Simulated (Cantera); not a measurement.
A closed system holds: 1 mol SrF2, 1 mol H2, 0.33 mol N2.

Equilibrium computed with Cantera from the NASA thermochemical tables; the gas is ideal and each condensed phase is pure. Candidate condensed phases: Sr, SrF2; 24 gas species. Kinetics and transport are ignored.

Stable condensed phases, one row left out:

```
T in K \ P in Pa
           0.10      1     10    100   1000  10000 100000
   1923       A      A      A      A      B      B      B
   1873       A      A      A      A      B      B      B
   1823       A      A      A      A      B      B      B
   1773       A      A      A      B      B      B      B
   1723       A      A      A      B      B      B      B
   1673       A      A      A      B      B      B      B
   1623       A      A      B      B      B      B      B
   1573       A      A      B      B      B      B      B
   1523       A      B      B      B      B      B      B
   1423       B      B      B      B      B      B      B
   1373       B      B      B      B      B      B      B
   1323       B      B      B      B      B      B      B
   1273       B      B      B      B      B      B      B
```

A: gas only; B: SrF2.

### Question
Give the row for 1473 K.

### Answer
0.10: gas only; 1: SrF2; 10: SrF2; 100: SrF2; 1000: SrF2; 10000: SrF2; 100000: SrF2.
